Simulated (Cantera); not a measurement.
Input (Python, Cantera):

```python
import numpy as np
import cantera as ct

gas = ct.Solution("gri30.yaml")
gas.TPX = 1550, 100000, {'CH4': 1, 'CO2': 1.8, 'N2': 0.0092}
inlet = ct.Reservoir(gas, clone=True)

reactor = ct.IdealGasConstPressureReactor(gas, energy="off", clone=False)
exhaust = ct.Reservoir(gas, clone=True)
tau = [1.1, 0.38, 0.13, 0.043, 0.014, 0.0048, 0.0016, 0.00054][0]
for a, b in ((inlet, reactor), (reactor, exhaust)):
    ct.MassFlowController(a, b, mdot=lambda t: reactor.mass / tau)
net = ct.ReactorNet([reactor])
show = ['CH4', 'CO2', 'CH2CO', 'C2H', 'CH3', 'O']

rows = []
print(f"{'tau/s':>10s}{'T/K':>9s}" + "".join(f"{s:>11s}" for s in show))
for tau in [1.1, 0.38, 0.13, 0.043, 0.014, 0.0048, 0.0016, 0.00054]:
    net.initial_time = 0.0
    net.advance(30 * tau)
    before = gas.X
    net.advance(40 * tau)
    drift = np.max(np.abs(gas.X - before) / (gas.X + 1e-9))
    rows.append([gas.T, *gas[show].X, drift])
    print(f"{tau:10.3e}{gas.T:9.1f}" + "".join(f"{x:11.3e}" for x in gas[show].X))
```

It prints:

```
     tau/s      T/K        CH4        CO2      CH2CO        C2H        CH3          O
 1.100e+00   1550.0  7.445e-02  2.547e-01  4.422e-05  1.363e-08  1.039e-04  6.057e-12
 3.800e-01   1550.0  1.280e-01  3.618e-01  3.748e-05  1.247e-08  1.623e-04  5.279e-12
 1.300e-01   1550.0  2.084e-01  4.925e-01  1.542e-05  7.742e-09  2.312e-04  3.842e-12
 4.300e-02   1550.0  2.814e-01  5.855e-01  3.500e-06  3.639e-09  2.989e-04  2.307e-12
 1.400e-02   1550.0  3.252e-01  6.250e-01  4.623e-07  1.221e-09  3.510e-04  1.170e-12
 4.800e-03   1550.0  3.455e-01  6.372e-01  3.267e-08  2.363e-10  3.482e-04  4.837e-13
 1.600e-03   1550.0  3.532e-01  6.402e-01  1.369e-09  2.330e-11  2.748e-04  2.154e-13
 5.400e-04   1550.0  3.552e-01  6.406e-01  5.890e-11  2.049e-12  1.884e-04  1.532e-13
```

Detailed kinetics in Cantera: GRI-Mech 3.0 (53 species, 325 reactions).
